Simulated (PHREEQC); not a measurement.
Predominance of As at 25 °C: total As 1e-08 mol/kgw, C(4) 0.0001, in an inert sodium salt; pH is set by adding NaOH or an inert acid, and the ionic strength runs from 0.10 to 0.24 mol/kgw over the map. No CO2 enters from the air. The second axis is pe, inside the stability field of water, with full redox equilibrium; C(-4) is shut off. Solids allowed: Arsenolite, As_native. Others were left out.  Each point names the form that holds most of the As.

All values are PHREEQC results (ion-association model, wateq4f.dat), not measurements.

Q: Which form predominates at each of these points? (1) pH 13, pe -3 (Eh -0.18 V); (2) pH 4, pe 10 (Eh 0.59 V); (3) pH 1, pe 15 (Eh 0.89 V).

A: (1) AsO4-3; (2) H2AsO4-; (3) H3AsO4 (aq).

Phases and species missing from the database can't appear, and slow reactions may keep a real system off this map.
